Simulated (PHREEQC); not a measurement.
Part of a PHREEQC output (ion-association model, phreeqc.dat) (species under 1e-09 mol/kgw left out):

```
Initial solution 1.

-----------------------------Solution composition------------------------------

	Elements           Molality       Moles

	Ca                5.090e-03   5.090e-03
	Cl                1.278e-02   1.278e-02
	K                 4.885e-03   4.885e-03
	Mg                3.661e-03   3.661e-03
	Mn(2)             5.625e-04   5.625e-04
	Na                1.857e-02   1.857e-02
	S(6)              1.541e-02   1.541e-02
	Zn                4.314e-04   4.314e-04

----------------------------Description of solution----------------------------

                                       pH  =   3.010
                                       pe  =  10.900
    Specific Conductance (µS/cm,  25°C)  = 4216
                        Density (g/cm³)  =   0.99958
                               Volume (L)  =   1.00332
                        Activity of water  =   0.999
                 Ionic strength (mol/kgw)  =   5.450e-02
                       Mass of water (kg)  =   1.000e+00
                 Total alkalinity (eq/kg)  =  -1.743e-03
                       Temperature (°C)  =  25.00
                  Electrical balance (eq)  =   1.100e-03
 Percent error, 100*(Cat-|An|)/(Cat+|An|)  =   1.50
                               Iterations  =   5
                                  Total H  = 1.110142e+02
                                  Total O  = 5.556784e+01

----------------------------Distribution of species----------------------------

                                               Log       Log       Log    mole V
   Species          Molality    Activity  Molality  Activity     Gamma  cm³/mol

   H+              1.149e-03   9.772e-04    -2.940    -3.010    -0.070      0.00
   H2O             5.551e+01   9.990e-01     1.744    -0.000     0.000     18.07
Ca            5.090e-03
   Ca+2            3.612e-03   1.669e-03    -2.442    -2.777    -0.335    -17.60
   CaSO4           1.466e-03   1.484e-03    -2.834    -2.828     0.005      7.50
   CaHSO4+         1.168e-05   9.535e-06    -4.932    -5.021    -0.088     (0)
Cl            1.278e-02
   Cl-             1.276e-02   1.032e-02    -1.894    -1.986    -0.092     18.26
   MnCl+           9.457e-06   7.757e-06    -5.024    -5.110    -0.086     -2.96
   ZnCl+           4.213e-06   3.416e-06    -5.375    -5.467    -0.091    -13.95
   ZnCl2           3.646e-08   3.692e-08    -7.438    -7.433     0.005    102.03
   MnCl2           3.452e-08   3.495e-08    -7.462    -7.457     0.005     85.89
K             4.885e-03
   K+              4.722e-03   3.811e-03    -2.326    -2.419    -0.093      9.18
   KSO4-           1.626e-04   1.339e-04    -3.789    -3.873    -0.084     34.30
Mg            3.661e-03
   Mg+2            2.363e-03   1.121e-03    -2.626    -2.951    -0.324    -21.29
   MgSO4           1.297e-03   1.314e-03    -2.887    -2.882     0.005      5.84
Mn(2)         5.625e-04
   Mn+2            3.910e-04   1.845e-04    -3.408    -3.734    -0.326    -18.66
   MnSO4           1.620e-04   1.641e-04    -3.790    -3.785     0.005     22.54
   MnCl+           9.457e-06   7.757e-06    -5.024    -5.110    -0.086     -2.96
   MnCl2           3.452e-08   3.495e-08    -7.462    -7.457     0.005     85.89
Na            1.857e-02
   Na+             1.812e-02   1.486e-02    -1.742    -1.828    -0.086     -1.20
   NaSO4-          4.521e-04   3.724e-04    -3.345    -3.429    -0.084     15.54
S(6)          1.541e-02
   SO4-2           1.110e-02   5.001e-03    -1.955    -2.301    -0.346     15.27
   CaSO4           1.466e-03   1.484e-03    -2.834    -2.828     0.005      7.50
   MgSO4           1.297e-03   1.314e-03    -2.887    -2.882     0.005      5.84
   HSO4-           5.821e-04   4.751e-04    -3.235    -3.323    -0.088     40.46
   NaSO4-          4.521e-04   3.724e-04    -3.345    -3.429    -0.084     15.54
   KSO4-           1.626e-04   1.339e-04    -3.789    -3.873    -0.084     34.30
   MnSO4           1.620e-04   1.641e-04    -3.790    -3.785     0.005     22.54
   ZnSO4           1.423e-04   1.441e-04    -3.847    -3.841     0.005     21.71
   Zn(SO4)2-2      1.320e-05   5.858e-06    -4.879    -5.232    -0.353    -11.98
   CaHSO4+         1.168e-05   9.535e-06    -4.932    -5.021    -0.088     (0)
Zn            4.314e-04
   Zn+2            2.716e-04   1.229e-04    -3.566    -3.910    -0.344    -24.83
   ZnSO4           1.423e-04   1.441e-04    -3.847    -3.841     0.005     21.71
   Zn(SO4)2-2      1.320e-05   5.858e-06    -4.879    -5.232    -0.353    -11.98
   ZnCl+           4.213e-06   3.416e-06    -5.375    -5.467    -0.091    -13.95
   ZnCl2           3.646e-08   3.692e-08    -7.438    -7.433     0.005    102.03

------------------------------Saturation indices-------------------------------

  Phase               SI** log IAP   log K(298 K,   1 atm)

  Gypsum           -0.50     -5.08   -4.58  CaSO4:2H2O
  H2(g)           -27.87    -30.97   -3.10  H2
  H2O(g)           -1.50     -0.00    1.50  H2O
  Halite           -5.38     -3.81    1.57  NaCl
  Hausmannite     -26.35     34.68   61.03  Mn3O4
  Manganite        -9.14     16.20   25.34  MnOOH
  O2(g)           -27.55    -30.44   -2.89  O2
  Pyrochroite     -12.91      2.29   15.20  Mn(OH)2
  Pyrolusite      -11.28     30.10   41.38  MnO2:H2O
  Sylvite          -5.31     -4.41    0.90  KCl
  Zn(OH)2(e)       -9.39      2.11   11.50  Zn(OH)2

**For a gas, SI = log10(fugacity). Fugacity = pressure * phi / 1 atm.
  For ideal gases, phi = 1.
```

Q: What share of the S does its main species hold, and what mean charge does dissolved S carry?

A: SO4-2 holds 72 % of the S; over all its species the charge per S is -1.52.

This is a speciation only: nothing precipitates in the calculation. Complexes and solids missing from the database can't appear. Rows of some solids may be left out of the saturation table.
